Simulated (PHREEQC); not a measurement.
Part of a PHREEQC output (ion-association model, phreeqc.dat) (species under 1e-09 mol/kgw left out):

```
Initial solution 1.

-----------------------------Solution composition------------------------------

	Elements           Molality       Moles

	F                 4.050e-01   4.050e-01
	N(-3)             1.900e-01   1.900e-01
	P                 5.300e-03   5.300e-03

----------------------------Description of solution----------------------------

                                       pH  =   3.308      Charge balance
                                       pe  =   4.000
    Specific Conductance (µS/cm,  75°C)  = 37868
                        Density (g/cm³)  =   0.97955
                               Volume (L)  =   1.03298
                        Activity of water  =   0.991
                 Ionic strength (mol/kgw)  =   1.906e-01
                       Mass of water (kg)  =   1.000e+00
                 Total alkalinity (eq/kg)  =  -2.203e-01
                       Temperature (°C)  =  75.00
                  Electrical balance (eq)  =  -4.518e-15
 Percent error, 100*(Cat-|An|)/(Cat+|An|)  =  -0.00
                               Iterations  =   8
                                  Total H  = 1.120033e+02
                                  Total O  = 5.552742e+01

----------------------------Distribution of species----------------------------

                                               Log       Log       Log    mole V
   Species          Molality    Activity  Molality  Activity     Gamma  cm³/mol

   H+              6.285e-04   4.924e-04    -3.202    -3.308    -0.106      0.00
   H2O             5.551e+01   9.910e-01     1.744    -0.004     0.000     18.48
F             4.050e-01
   HF              1.473e-01   1.539e-01    -0.832    -0.813     0.019     13.82
   F-              1.138e-01   7.822e-02    -0.944    -1.107    -0.163     -1.80
   HF2-            7.198e-02   5.223e-02    -1.143    -1.282    -0.139     23.00
N(-3)         1.900e-01
   NH4+            1.900e-01   1.255e-01    -0.721    -0.901    -0.180     18.42
   NH3             2.804e-06   2.930e-06    -5.552    -5.533     0.019     24.50
P             5.300e-03
   H2PO4-          4.886e-03   3.562e-03    -2.311    -2.448    -0.137     32.55
   H3PO4           4.117e-04   4.302e-04    -3.385    -3.366     0.019     48.99
   HPO4-2          2.111e-06   5.710e-07    -5.676    -6.243    -0.568      5.74

------------------------------Saturation indices-------------------------------

  Phase               SI** log IAP   log K(348 K,   1 atm)

  H2(g)           -14.82    -17.95   -3.13  H2
  H2O(g)           -0.43     -0.00    0.42  H2O
  NH3(g)           -6.46     -5.53    0.93  NH3
  O2(g)           -39.57    -42.67   -3.10  O2

**For a gas, SI = log10(fugacity). Fugacity = pressure * phi / 1 atm.
  For ideal gases, phi = 1.
```

Problem. What share of the P does its main species hold, and what mean charge does dissolved P carry?

Solution. H2PO4- holds 92 % of the P; over all its species the charge per P is -0.92.

This is a speciation only: nothing precipitates in the calculation. Species that the database lacks are ignored. At this temperature some constants are extrapolated from 25 °C, and those without enthalpy data are left unchanged. Rows of some solids may be left out of the saturation table. The pe isn't typed and stays at its default of 4, so the indices of metals, sulfur and redox gases mean little. The printed conductance leaves out ions that have no diffusion coefficient in the database. Solids whose constants lack an enthalpy keep their 25 °C log K in the table.
